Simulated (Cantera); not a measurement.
Cantera run:

```python
import numpy as np
import cantera as ct

gas_names = """
    C CN CO CO2 C2 CCN CNC C2N2 C2O C3 C3O2 C4 C4N2 C5 N NCO NO NO2 NO3 N2 N2O O O2 O3 Si SiC SiC2 SiN
    SiO SiO2 Si2 Si2C Si2N Si3
""".split()
cond_names = """
    C(gr) Si(cr) Si(L) SiC(b) SiO2(Lqz) SiO2(hqz) SiO2(L) Si2N2O(s) Si3N4(a)
""".split()


# ... load() reads the species with a 1 bar reference pressure and builds the phases ...
atoms = {
    'SiC': {'Si': 1, 'C': 1},
    'CO2': {'C': 1, 'O': 2},
    'N2': {'N': 2},
}
top_T = {'C(gr)': 4500, 'SiC(b)': 3050, 'Si2N2O(s)': 2100, 'Si3N4(a)': 2400}  # K; cautious upper limits of use, not melting points


# ... equilibrate(T, P, feed) seeds the gas with the atoms and calls Mixture.equilibrate('TP', solver="vcs", rtol=1e-11, max_steps=5000) ...
results = []
feed = {'SiC': 1, 'CO2': 0.13, 'N2': 1}  # mol
T = 1148  # K
P = 3000  # Pa
mix = equilibrate(T, P, feed)
results.append((T, P, feed, dict(zip(mix.species_names, mix.species_moles))))
x = sorted(zip(gas.X, gas.species_names), reverse=True)
print(f"T = {T:g} K  P = {P:g} Pa  gas = {mix.phase_moles(0):.4g} mol")
print("   x: " + "  ".join(f"{s} {v:.3e}" for v, s in x if v > 0.0001))
print("   condensed (mol): " + ("  ".join(f"{mix.phase(i).name} {mix.phase_moles(i):.4g}"
      for i in range(1, mix.n_phases) if mix.phase_moles(i) > 1e-12) or "none"))
```

Output:

```
T = 1148 K  P = 3000 Pa  gas = 0.42 mol
   x: N2 1.000e+00
   condensed (mol): C(gr) 1.13  Si2N2O(s) 0.26  Si3N4(a) 0.16
```

Equilibrium computed with Cantera from the NASA thermochemical tables; the gas is ideal and each condensed phase is pure. N2 is the only nitrogen source here; it is nearly inert below about 1500 K, so the nitride shown seldom forms there in practice. Mutual solubility and eutectic melting of coexisting phases are not modelled.
